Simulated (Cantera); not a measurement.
A perfectly stirred reactor is fed with 2.99 % C2H4, 20.4 % O2, 76.6 % N2, equivalence ratio 0.44, at 458 Torr; it is adiabatic with a 450 K inlet, and is followed from long to short residence time, starting on the burning branch (τ in s: 0.2, 0.083, 0.035, 0.015, 0.0061, 0.0025, 0.0011, 0.00044, 0.00019, 7.8e-05, 3.3e-05, 1.4e-05, 5.7e-06).

Detailed kinetics in Cantera: GRI-Mech 3.0 (53 species, 325 reactions). GRI-Mech 3.0 was tuned for natural gas; its chemistry of ethylene as a main component is partial and can be far from experiment.

One state of this run: T (K) = 1562; x C2H4 = 2.34e-5; x O2 = 0.114; x H2O2 = 2.19e-7; x H = 0.000172; x H2O = 0.0586; x CH4 = 2.07e-7. x: mole fraction; the columns are a selection and need not sum to one.

Question: Which value of τ (s) does it belong to?
A. 0.015
B. 7.8e-5
C. 0.0011
D. 0.00019

Answer: A, 0.015
